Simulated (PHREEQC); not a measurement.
PHREEQC input (Pitzer model, pitzer.dat):

```
SOLUTION 1
  temp 25
  units mol/kgw
  pH 7 charge
  B 0.180096
  Na 4.8e-05
END
```

Output (species under 1e-10 mol/kgw left out):

```
Initial solution 1.

-----------------------------Solution composition------------------------------

	Elements           Molality       Moles

	B                 1.801e-01   1.801e-01
	Na                4.800e-05   4.800e-05

----------------------------Description of solution----------------------------

                                       pH  =   5.248      Charge balance
                                       pe  =   4.000
    Specific Conductance (µS/cm,  25°C)  = 4
                        Density (g/cm³)  =   1.00110
                               Volume (L)  =   1.01003
                        Activity of water  =   0.997
                 Ionic strength (mol/kgw)  =   5.352e-05
                       Mass of water (kg)  =   1.000e+00
                 Total alkalinity (eq/kg)  =   4.800e-05
                       Temperature (°C)  =  25.00
                  Electrical balance (eq)  =  -6.779e-14
 Percent error, 100*(Cat-|An|)/(Cat+|An|)  =  -0.00
                               Iterations  =  12
                         Gamma iterations  =   3
                      Osmotic coefficient  =   0.99998
                         Density of water  =   0.99704
                                  Total H  = 1.115526e+02
                                  Total O  = 5.604645e+01

----------------------------Distribution of species----------------------------

                                                    MacInnes  MacInnes
                                MacInnes       Log       Log       Log    mole V
   Species          Molality    Activity  Molality  Activity     Gamma  cm³/mol

   H+              5.520e-06   5.656e-06    -5.258    -5.248     0.011      0.00
   OH-             1.859e-09   1.784e-09    -8.731    -8.749    -0.018     -4.13
   H2O             5.551e+01   9.968e-01     1.744    -0.001     0.000     18.07
B             1.801e-01
   B(OH)3          1.800e-01   1.800e-01    -0.745    -0.745    -0.000     39.23
   B3O3(OH)4-      3.445e-05   3.076e-05    -4.463    -4.512    -0.049     (0)
   B(OH)4-         1.906e-05   1.829e-05    -4.720    -4.738    -0.018     (0)
   B4O5(OH)4-2     2.689e-09   2.432e-09    -8.570    -8.614    -0.044     (0)
Na            4.800e-05
   Na+             4.800e-05   4.749e-05    -4.319    -4.323    -0.005     -1.51

------------------------------Saturation indices-------------------------------

  Phase               SI** log IAP   log K(298 K,   1 atm)

  Borax           -13.60     -1.14   12.46  Na2(B4O5(OH)4):8H2O
  Boric_acid,s     -0.71     -0.74   -0.03  B(OH)3
  H2O(g)           -1.50     -0.00    1.50  H2O
  NaB5O8:5H2O      -8.69     -2.80    5.89  NaB5O8:5H2O
  NaBO2:4H2O       -9.39      0.18    9.57  NaBO2:4H2O

**For a gas, SI = log10(fugacity). Fugacity = pressure * phi / 1 atm.
  For ideal gases, phi = 1.
```

This is a speciation only: nothing precipitates in the calculation. Rows of some solids may be left out of the saturation table. The pe isn't typed and stays at its default of 4, so the indices of metals, sulfur and redox gases mean little. The printed conductance leaves out ions that have no diffusion coefficient in the database.
